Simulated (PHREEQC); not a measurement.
Solution (3.6 °C): 0.015 mol HF, 8.6e-05 mol NH4F and 9.8e-05 mol H3PO4 per kg of water. It is in equilibrium with CO2 at log p = -2 (atm). Otherwise closed; pH follows from the charge balance.

The numbers come from PHREEQC with the ion-association model, phreeqc.dat.

```
Quantity                        Value
--------------------  ---------------
pH                               2.47
ionic strength        0.00366 mol/kgw
specific conductance        777 µS/cm
total alkalinity         -15.1 meq/kg
```

```
species  molality  activity   log γ
-------  --------  --------  ------
HF         0.0114    0.0114   0.000
H+        0.00357   0.00337  -0.025
F-        0.00347   0.00325  -0.028
CO2      0.000677  0.000677   0.000
HF2-     0.000121  0.000113  -0.028
NH4+      8.60e-5   8.06e-5  -0.028
H2PO4-    7.24e-5   6.80e-5  -0.027
H3PO4     2.56e-5   2.57e-5   0.000
HCO3-     6.27e-8   5.89e-8  -0.027
(CO2)2    3.78e-9   3.78e-9   0.000
HPO4-2    1.41e-9   1.10e-9  -0.109
```

Precipitation was switched off in this run. At this temperature some constants are extrapolated from 25 °C, and those without enthalpy data are left unchanged.
